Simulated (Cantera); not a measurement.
An adiabatic, constant-volume homogeneous reactor starts with 14.4 % C₂H₄, 18.0 % O₂, 67.6 % N₂, equivalence ratio 2.4, at 1150 K and 4.90 bar.

Computed with Cantera and GRI-Mech 3.0 (53 species, 325 reactions). GRI-Mech 3.0 was tuned for natural gas; its chemistry of ethylene as a main component is partial and can be far from experiment.

Question: Predict: time of steepest temperature rise; temperature at 2.00 s; equilibrium temperature; x(O₂) at 2.00 s; x(NO) at 2.00 s; x(HCN) at 2.00 s; x(H₂) at 2.00 s.

Answer: 
```
Quantity                                                             Value
---------------------------------  ---------------------------------------
time of steepest temperature rise                                  3.30 ms
temperature at 2.00 s                                               2750 K
equilibrium temperature                                             2750 K
x(O₂) at 2.00 s                    1.61e-6 (gas-phase equilibrium 1.61e-6)
x(NO) at 2.00 s                    7.88e-5 (gas-phase equilibrium 7.88e-5)
x(HCN) at 2.00 s                   7.64e-6 (gas-phase equilibrium 7.64e-6)
x(H₂) at 2.00 s                        0.177 (gas-phase equilibrium 0.177)
```
